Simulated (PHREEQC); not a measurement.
PHREEQC input (ion-association model, wateq4f.dat):

```
SOLUTION 1
  temp 27
  units mol/kgw
  pH 7 charge
  N(5) 0.56
  Cu(2) 0.28
  Cl 0.022
  K 0.022
END
```

Output (species under 1e-12 mol/kgw left out):

```
Initial solution 1.

-----------------------------Solution composition------------------------------

	Elements           Molality       Moles

	Cl                2.200e-02   2.200e-02
	Cu(2)             2.800e-01   2.800e-01
	K                 2.200e-02   2.200e-02
	N(5)              5.600e-01   5.600e-01

----------------------------Description of solution----------------------------

                                       pH  =   4.025      Charge balance
                                       pe  =   4.000
                        Activity of water  =   0.985
                 Ionic strength (mol/kgw)  =   8.554e-01
                       Mass of water (kg)  =   1.000e+00
                 Total alkalinity (eq/kg)  =   5.334e-14
                       Temperature (°C)  =  27.00
                  Electrical balance (eq)  =   1.673e-12
 Percent error, 100*(Cat-|An|)/(Cat+|An|)  =   0.00
                               Iterations  =   8
                                  Total H  = 1.110127e+02
                                  Total O  = 5.718634e+01

----------------------------Distribution of species----------------------------

                                               Log       Log       Log    mole V
   Species          Molality    Activity  Molality  Activity     Gamma  cm³/mol

   H+              1.265e-04   9.450e-05    -3.898    -4.025    -0.127      0.00
   OH-             2.055e-10   1.212e-10    -9.687    -9.916    -0.229     (0)
   H2O             5.551e+01   9.850e-01     1.744    -0.007     0.000     18.08
Cl            2.200e-02
   Cl-             1.872e-02   1.137e-02    -1.728    -1.944    -0.216     (0)
   CuCl+           3.260e-03   1.994e-03    -2.487    -2.700    -0.214     (0)
   CuCl2           1.022e-05   1.244e-05    -4.991    -4.905     0.086     (0)
   CuCl3-          8.502e-10   5.199e-10    -9.071    -9.284    -0.214     (0)
Cu(2)         2.800e-01
   Cu+2            2.766e-01   5.910e-02    -0.558    -1.228    -0.670     (0)
   CuCl+           3.260e-03   1.994e-03    -2.487    -2.700    -0.214     (0)
   Cu2(OH)2+2      5.810e-05   2.023e-05    -4.236    -4.694    -0.458     (0)
   CuCl2           1.022e-05   1.244e-05    -4.991    -4.905     0.086     (0)
   CuOH+           1.007e-05   6.160e-06    -4.997    -5.210    -0.214     (0)
   Cu(OH)2         1.102e-07   1.342e-07    -6.958    -6.872     0.086     (0)
   CuCl3-          8.502e-10   5.199e-10    -9.071    -9.284    -0.214     (0)
K             2.200e-02
   K+              2.200e-02   1.336e-02    -1.658    -1.874    -0.216     (0)
N(5)          5.600e-01
   NO3-            5.600e-01   3.167e-01    -0.252    -0.499    -0.248     (0)

------------------------------Saturation indices-------------------------------

  Phase               SI** log IAP   log K(300 K,   1 atm)

  Atacamite         0.40      7.65    7.25  Cu2(OH)3Cl
  Cu(OH)2          -1.76      6.81    8.57  Cu(OH)2
  Cu2(OH)3NO3      -0.06      9.10    9.16  Cu2(OH)3NO3
  H2(g)           -16.05    -19.21   -3.16  H2
  H2O(g)           -1.47     -0.01    1.46  H2O
  Melanothallite   -8.79     -5.12    3.67  CuCl2
  O2(g)           -50.43    -53.34   -2.91  O2
  Tenorite         -0.73      6.81    7.55  CuO

**For a gas, SI = log10(fugacity). Fugacity = pressure * phi / 1 atm.
  For ideal gases, phi = 1.
```

No solid was allowed to form. Examples of supersaturated solids here: Atacamite. Others may be too. Ionic strength above about 0.7 mol/kgw puts this run outside the model's range. Rows of some solids may be left out of the saturation table. The pe isn't typed and stays at its default of 4, so the indices of metals, sulfur and redox gases mean little.
